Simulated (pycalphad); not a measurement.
An equivalent pycalphad script:

```python
from pycalphad import Database, equilibrium, calculate, variables as v
import numpy as np
db = Database('COST507.tdb')
comps = ['AL', 'N', 'VA']
phases = ['ALN', 'FCC_A1', 'GAS', 'LIQUID']
eq = equilibrium(db, comps, phases, {v.X('N'): 0.261, v.T: np.arange(2900, 499, -75), v.P: 101325, v.N: 1}, output=['HM', 'SM'])
```

CALPHAD calculation (pycalphad, COST 507 light-alloy database (1999)), 1 atm. The database dates from 1999; later assessments differ in places, in temperatures and in the compounds included. Phase fractions are per mole of atoms. Kinetics are ignored, which matters at the lower temperatures.

Results at three of the temperatures:

```
T = 1700.00 K, P = 101325 Pa, N = 1 mol of atoms
G = -156969 J/mol, H = -40619 J/mol, S = 68.44 J/(mol K)  (SER reference)
chemical potentials (J/mol): Al -100641, N -316457
phase             fraction      x(Al)       x(N)
ALN                 0.5211     0.5000     0.5000
LIQUID              0.4789     0.9991   0.000898
```

```
T = 1325.00 K, P = 101325 Pa, N = 1 mol of atoms
G = -132570 J/mol, H = -51206 J/mol, S = 61.41 J/(mol K)  (SER reference)
chemical potentials (J/mol): Al -68129, N -315027
phase             fraction      x(Al)       x(N)
ALN                 0.5215     0.5000     0.5000
LIQUID              0.4785     0.9994   0.000575
```

```
T = 500.00 K, P = 101325 Pa, N = 1 mol of atoms
G = -93574 J/mol, H = -78582 J/mol, S = 29.98 J/(mol K)  (SER reference)
chemical potentials (J/mol): Al -15579, N -314412
phase             fraction      x(Al)       x(N)
ALN                 0.5220     0.5000     0.5000
FCC_A1              0.4780     1.0000      1e-14
```

Changes of the phase set, refined by bisection:

```
T (K)   phases above  phases below
------  ------------  ------------
2759.7           GAS  GAS + LIQUID
2707.8  GAS + LIQUID  ALN + LIQUID
933.3   ALN + LIQUID  ALN + FCC_A1
```

Database names, with the compositions (at.%) that they take in these runs: ALN: Al 50 N 50. FCC_A1 is fcc.
